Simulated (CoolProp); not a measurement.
The fluid at 308.29 K and 0.00746 MPa is compressed adiabatically to 0.0565 MPa with isentropic efficiency 0.85. The same conditions are run with several fluids, on thermodynamics alone (safety and materials aside).

Values from CoolProp's reference Helmholtz-energy equation of state of each fluid (hexamethyldisiloxane (MM): Thol 2016; hydrogen sulfide: Lemmon 2006; R141b: Lemmon 2006; hydrogen chloride: Thol 2018; 1-butene: Lemmon 2005).

Rank hexamethyldisiloxane (MM), hydrogen sulfide, R141b, hydrogen chloride, 1-butene by work (kJ/kg), highest first.

hydrogen sulfide (230), hydrogen chloride (227), 1-butene (119), R141b (56.9), hexamethyldisiloxane (MM) (36.4)

```json
[
 {"fluid": "hexamethyldisiloxane (MM)", "final temperature (K)": "354.8", "final phase": "two-phase, vapour fraction 0.832", "final density (kg/m³)": "3.90"},
 {"fluid": "hydrogen sulfide", "final temperature (K)": "526.9", "final phase": "gas", "final density (kg/m³)": "0.440"},
 {"fluid": "R141b", "final temperature (K)": "378.7", "final phase": "gas", "final density (kg/m³)": "2.12"},
 {"fluid": "hydrogen chloride", "final temperature (K)": "590.7", "final phase": "gas", "final density (kg/m³)": "0.420"},
 {"fluid": "1-butene", "final temperature (K)": "379.1", "final phase": "gas", "final density (kg/m³)": "1.01"}
]
```
